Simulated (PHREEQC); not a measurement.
Part of a PHREEQC output (Pitzer model, pitzer.dat) (species under 1e-09 mol/kgw left out):

```
Initial solution 1.

-----------------------------Solution composition------------------------------

	Elements           Molality       Moles

	C(4)              2.300e-01   2.300e-01
	K                 6.414e-01   6.414e-01
	Si                7.100e-04   7.100e-04

----------------------------Description of solution----------------------------

                                       pH  =  13.312      Charge balance
                                       pe  =   4.000
    Specific Conductance (µS/cm,  20°C)  = 60378
                        Density (g/cm³)  =   1.03435
                               Volume (L)  =   1.00741
                        Activity of water  =   0.984
                 Ionic strength (mol/kgw)  =   8.720e-01
                       Mass of water (kg)  =   1.000e+00
                 Total alkalinity (eq/kg)  =   6.414e-01
                       Total CO2 (mol/kg)  =   2.300e-01
                       Temperature (°C)  =  20.00
                  Electrical balance (eq)  =  -6.698e-10
 Percent error, 100*(Cat-|An|)/(Cat+|An|)  =  -0.00
                               Iterations  =  21
                         Gamma iterations  =   4
                      Osmotic coefficient  =   0.85824
                         Density of water  =   0.99820
                                  Total H  = 1.111942e+02
                                  Total O  = 5.637923e+01

----------------------------Distribution of species----------------------------

                                                    MacInnes  MacInnes
                                MacInnes       Log       Log       Log    mole V
   Species          Molality    Activity  Molality  Activity     Gamma  cm³/mol

   OH-             1.802e-01   1.382e-01    -0.744    -0.859    -0.115     -2.57
   H2O             5.551e+01   9.839e-01     1.744    -0.007     0.000     18.05
C(4)          2.300e-01
   CO3-2           2.299e-01   4.047e-02    -0.638    -1.393    -0.754     -0.44
   HCO3-           7.882e-05   4.795e-05    -4.103    -4.319    -0.216     26.70
K             6.414e-01
   K+              6.414e-01   3.869e-01    -0.193    -0.412    -0.220      9.61
Si            7.100e-04
   H2SiO4-2        6.194e-04   4.920e-05    -3.208    -4.308    -1.100     (0)
   H3SiO4-         9.060e-05   4.929e-05    -4.043    -4.307    -0.264     28.65
   H4SiO4          1.876e-08   1.949e-08    -7.727    -7.710     0.017     52.53

------------------------------Saturation indices-------------------------------

  Phase               SI** log IAP   log K(293 K,   1 atm)

  Chalcedony       -4.09     -7.70   -3.61  SiO2
  CO2(g)           -9.85    -11.25   -1.41  CO2
  H2O(g)           -1.64     -0.01    1.63  H2O
  Kalicinite       -5.18    -15.12   -9.94  KHCO3
  Quartz           -3.64     -7.70   -4.05  SiO2
  SiO2(a)          -4.99     -7.70   -2.71  SiO2

**For a gas, SI = log10(fugacity). Fugacity = pressure * phi / 1 atm.
  For ideal gases, phi = 1.
```

### Question
What share of the Si does its main species hold, and what mean charge does dissolved Si carry?

### Answer
H2SiO4-2 holds 87 % of the Si; over all its species the charge per Si is -1.87.

Precipitation was switched off in this run. Rows of some solids may be left out of the saturation table. The pe isn't typed and stays at its default of 4, so the indices of metals, sulfur and redox gases mean little.
